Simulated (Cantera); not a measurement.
Input: 1 mol Ti(OiPr)4, 11 mol N2, held at 1573 K and 1.00 bar.

These are equilibrium values from Cantera (NASA tables, ideal gas, pure condensed phases), not measurements of a reactor. Candidate condensed phases: C, C6H6, C7H8, C8H18, H2O, Ti, TiC, TiN, TiO, TiO2, Ti2O3, Ti3O5, Ti4O7; 139 gas species. The feed counts by its element totals alone. TiN: taken at fixed stoichiometry. Equilibrium is a limit: real reactors are often held back by kinetics, nucleation or transport.

Base state: H2 0.490, N2 0.368, CO 0.140, HCN 0.000734, CH4 0.000441, H2O 7.15e-5, H 2.85e-5, HNC 1.55e-5 (mole fractions); condensed: C(graphite) + TiN(s).

Question: What changes in the equilibrium state with this change: pressure from 1.00 bar to 39.0 Pa?

Answer: 
```
species             before    after
----------------  --------  -------
H2                   0.490    0.481
N2                   0.368    0.379
CO                   0.140    0.138
CH4               0.000441  1.66e-7
H2O                7.15e-5  2.69e-8
NH3                1.05e-5  4.02e-9
H                  2.85e-5  0.00143
C(graphite), mol      7.97     6.98
TiN(s), mol           1.00        0
TiC(s), mol              0     1.00
```
TiC: taken at fixed stoichiometry.

Question: What changes in the equilibrium state with this change: Ti(OiPr)4 replaced by TiCl4?

Answer: 
```tsv
species	before	after
N2	0.368	0.916
TiCl4	0	0.0819
TiCl3	0	0.00129
H2	0.490	0
CO	0.140	0
Cl	0	0.00104
HCN	0.000734	0
CH4	0.000441	0
C(graphite), mol	7.97	0
TiN(s), mol	1.00	0
```
Further candidate phases: TiCl2, TiCl3, TiCl4.

Question: What changes in the equilibrium state with this change: temperature from 1573 K to 1223 K?

Answer: 
```tsv
species	before	after
H2	0.490	0.513
N2	0.368	0.409
CO	0.140	0.0735
H	2.85e-5	2.15e-7
C2H2 (acetylene)	1.01e-5	8.03e-8
C(graphite), mol	7.97	9.93
TiN(s), mol	1.00	0
TiO2(rutile), mol	0	1.00
```
